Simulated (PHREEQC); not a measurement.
A solution holds 0.088 mol BaCl2, 6.2e-05 mol Na2SO4 and 0.0012 mol H4SiO4 per kg of water, at 25 °C. Closed to the air; pH follows from the charge balance.

All values are PHREEQC results (ion-association model, phreeqc.dat), not measurements.

| quantity | before | after |
|---|---|---|
| pH | 6.33 | 1.88 |
| ionic strength (mol/kgw) | 0.264 | 0.355 |
| SO4-2 (mol/kgw) | 1.61e-5 | 5.81e-6 |
| H3SiO4- (mol/kgw) | 5.69e-7 | 2.15e-11 |
| NaSO4- (mol/kgw) | 2.67e-9 | 8.65e-10 |
| SI of SiO2(a) (SiO2) | -0.18 | -0.17 |

Task: What was changed between the two runs?
A) BaCl2 replaced by FeCl3 at the same molality
B) temperature from 25 to 60 °C
C) 0.0041 mol/kgw (NH4)2CO3 added
D) BaCl2 left out
E) BaCl2 from 0.088 to 0.44 mol/kgw

Result: A, BaCl2 replaced by FeCl3 at the same molality

Precipitation was switched off in this run. Some of these states are supersaturated (in Barite, Quartz (slow to form), Hematite (slow to form), for instance).
